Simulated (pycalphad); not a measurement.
Source of the numbers: pycalphad with the COST 507 light-alloy database (1999); pressure 1 atm. These are 1990s assessments: newer ones move some temperatures and phases. Amounts are mole fractions of atoms.

Task: Give the equilibrium state of Mg-3.54Si-23.06Cu (at.%) at 452 °C.

Result: CUMG2, fraction 0.692, with no Si, 33.3 Cu at.%; HCP_A3, fraction 0.202, with <0.01 Si, 0.03 Cu at.%; MG2SI, fraction 0.106, with 33.3 Si, no Cu at.%.

Task: Give the equilibrium state of Mg-3.54Si-23.06Cu (at.%) at 502 °C.

Result: 
```
T = 775.00 K, P = 101325 Pa, N = 1 mol of atoms
G = -40363 J/mol, H = 10113 J/mol, S = 65.13 J/(mol K)  (SER reference)
chemical potentials (J/mol): Mg -33078, Si -76390, Cu -58019
phase             fraction      x(Mg)      x(Si)      x(Cu)
LIQUID              0.5847     0.7818     0.0216     0.1966
CUMG2               0.3470     0.6667       none     0.3333
MG2SI               0.0683     0.6667     0.3333       none
```

Database names, with the compositions (at.%) that they take in these runs: MG2SI: Mg 67 Si 33; CUMG2: Mg 67 Cu 33. HCP_A3 is hcp. An entry "none" or "no" means that the model of the phase leaves that element out.
